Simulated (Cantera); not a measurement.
A perfectly stirred reactor is fed with 1.45 % C2H4, 9.04 % O2, 89.5 % N2, equivalence ratio 0.48, at 3750 Torr; it is adiabatic with a 748 K inlet, and is followed from long to short residence time, starting on the burning branch (τ in s: 0.026, 0.013, 0.0063, 0.0031, 0.0015, 0.00076, 0.00037, 0.00018, 9.1e-05, 4.5e-05, 2.2e-05, 1.1e-05).

Detailed kinetics in Cantera: GRI-Mech 3.0 (53 species, 325 reactions). GRI-Mech 3.0 was tuned for natural gas; its chemistry of ethylene as a main component is partial and can be far from experiment.

x: mole fraction; the columns are a selection and need not sum to one.

```csv
τ (s),T (K),x C2H4,x O2,x CH2CO,x NO,x H2O2,x HCN,x CO
0.026,1290,8.09e-5,0.0485,4.32e-5,1.59e-7,9.23e-7,7.37e-10,0.00236
0.013,1266,[?],0.0499,[?],[?],[?],4.58e-10,[?]
0.0063,748,0.0145,0.0904,<1e-12,<1e-12,<1e-12,<1e-12,<1e-12
0.0031,748,0.0145,0.0904,<1e-12,<1e-12,<1e-12,<1e-12,<1e-12
0.0015,748,0.0145,0.0904,<1e-12,<1e-12,<1e-12,<1e-12,<1e-12
0.00076,748,0.0145,0.0904,<1e-12,<1e-12,<1e-12,<1e-12,<1e-12
0.00037,748,0.0145,0.0904,<1e-12,<1e-12,<1e-12,<1e-12,<1e-12
0.00018,748,0.0145,0.0904,<1e-12,<1e-12,<1e-12,<1e-12,<1e-12
9.1e-5,748,0.0145,0.0904,<1e-12,<1e-12,<1e-12,<1e-12,<1e-12
4.5e-5,748,0.0145,0.0904,<1e-12,<1e-12,<1e-12,<1e-12,<1e-12
2.2e-5,748,0.0145,0.0904,<1e-12,<1e-12,<1e-12,<1e-12,<1e-12
1.1e-5,748,0.0145,0.0904,<1e-12,<1e-12,<1e-12,<1e-12,<1e-12
```

Task: What belongs in the gaps?

Result: 
- 0.013, x C2H4: 0.000163
- 0.013, x CH2CO: 8.43e-5
- 0.013, x NO: 5.48e-8
- 0.013, x H2O2: 3.06e-6
- 0.013, x CO: 0.00462
